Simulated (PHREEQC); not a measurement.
Part of a PHREEQC output (ion-association model, wateq4f.dat) (species under 1e-09 mol/kgw left out):

```
Initial solution 1.

-----------------------------Solution composition------------------------------

	Elements           Molality       Moles

	Ba                3.900e-03   3.900e-03
	Cl                5.600e-03   5.600e-03
	Cu(2)             2.800e-03   2.800e-03
	N(5)              7.800e-03   7.800e-03

----------------------------Description of solution----------------------------

                                       pH  =   4.693      Charge balance
                                       pe  =   4.000
                        Activity of water  =   1.000
                 Ionic strength (mol/kgw)  =   1.987e-02
                       Mass of water (kg)  =   1.000e+00
                 Total alkalinity (eq/kg)  =  -2.402e-19
                       Temperature (°C)  =  61.00
                  Electrical balance (eq)  =   2.511e-17
 Percent error, 100*(Cat-|An|)/(Cat+|An|)  =   0.00
                               Iterations  =   9
                                  Total H  = 1.110125e+02
                                  Total O  = 5.552964e+01

----------------------------Distribution of species----------------------------

                                               Log       Log       Log    mole V
   Species          Molality    Activity  Molality  Activity     Gamma  cm³/mol

   H+              2.298e-05   2.029e-05    -4.639    -4.693    -0.054      0.00
   OH-             5.617e-09   4.823e-09    -8.250    -8.317    -0.066     (0)
   H2O             5.551e+01   9.997e-01     1.744    -0.000     0.000     18.33
Ba            3.900e-03
   Ba+2            3.900e-03   2.195e-03    -2.409    -2.659    -0.250     (0)
Cl            5.600e-03
   Cl-             5.490e-03   4.717e-03    -2.260    -2.326    -0.066     (0)
   CuCl+           1.090e-04   9.387e-05    -3.963    -4.027    -0.065     (0)
   CuCl2           3.350e-07   3.366e-07    -6.475    -6.473     0.002     (0)
Cu(2)         2.800e-03
   Cu+2            2.668e-03   1.534e-03    -2.574    -2.814    -0.240     (0)
   CuCl+           1.090e-04   9.387e-05    -3.963    -4.027    -0.065     (0)
   Cu2(OH)2+2      1.097e-05   6.066e-06    -4.960    -5.217    -0.257     (0)
   CuOH+           8.776e-07   7.558e-07    -6.057    -6.122    -0.065     (0)
   CuCl2           3.350e-07   3.366e-07    -6.475    -6.473     0.002     (0)
   Cu(OH)2         7.746e-08   7.782e-08    -7.111    -7.109     0.002     (0)
N(5)          7.800e-03
   NO3-            7.800e-03   6.676e-03    -2.108    -2.175    -0.068     (0)

------------------------------Saturation indices-------------------------------

  Phase               SI** log IAP   log K(334 K,   1 atm)

  Atacamite         0.26      6.12    5.86  Cu2(OH)3Cl
  Cu(OH)2          -0.86      6.57    7.44  Cu(OH)2
  Cu2(OH)3NO3      -1.60      6.27    7.87  Cu2(OH)3NO3
  H2(g)           -17.39    -20.67   -3.29  H2
  H2O(g)           -0.68     -0.00    0.68  H2O
  Melanothallite  -10.22     -7.47    2.76  CuCl2
  O2(g)           -37.60    -40.66   -3.07  O2
  Tenorite          0.15      6.57    6.42  CuO

**For a gas, SI = log10(fugacity). Fugacity = pressure * phi / 1 atm.
  For ideal gases, phi = 1.
```

Question: What share of the Cu does its main species hold, and what mean charge does dissolved Cu carry?

Answer: Cu+2 holds 95 % of the Cu; over all its species the charge per Cu is 1.95.

Precipitation was switched off in this run. The solution is supersaturated, for example in Atacamite, Tenorite (slow to form), so a real one may precipitate; this is no full list. Complexes and solids missing from the database can't appear. Constants without temperature data keep their 25 °C values here. Rows of some solids may be left out of the saturation table. The pe isn't typed and stays at its default of 4, so the indices of metals, sulfur and redox gases mean little. Solids whose constants lack an enthalpy keep their 25 °C log K in the table.
